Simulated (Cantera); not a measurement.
A perfectly stirred reactor is fed with CH4 : O2 : N2 = 1 : 3.7 : 13.9 (molar parts), equivalence ratio 0.54, at 290000 Pa; it is adiabatic with a 700 K inlet, and is followed from long to short residence time, starting on the burning branch (τ in s: 0.11, 0.049, 0.022, 0.01, 0.0047, 0.0022, 0.00099, 0.00046, 0.00021, 9.6e-05, 4.4e-05).

Model: GRI-Mech 3.0 (53 species, 325 reactions), integrated in Cantera.

Problem. Predict: blow-out, bracketed by the residence times tried; x(CH4) at τ = 0.110 s; x(O2) at τ = 0.110 s; x(O) at τ = 0.110 s; x(H2O2) at τ = 0.110 s; x(CH2O) at τ = 0.110 s; x(CH4) at τ = 2.20 ms; x(O2) at τ = 2.20 ms; x(O) at τ = 2.20 ms; x(H2O2) at τ = 2.20 ms; x(CH2O) at τ = 2.20 ms.

Solution. 
- blow-out, bracketed by the residence times tried: burning at 96.0 µs, out at 44.0 µs
- x(CH4) at τ = 0.110 s: 4.36e-6
- x(O2) at τ = 0.110 s: 0.0912
- x(O) at τ = 0.110 s: 6.47e-5
- x(H2O2) at τ = 0.110 s: 8.14e-8
- x(CH2O) at τ = 0.110 s: 4.71e-7
- x(CH4) at τ = 2.20 ms: 6.87e-5
- x(O2) at τ = 2.20 ms: 0.0916
- x(O) at τ = 2.20 ms: 0.000467
- x(H2O2) at τ = 2.20 ms: 2.86e-7
- x(CH2O) at τ = 2.20 ms: 8.85e-6
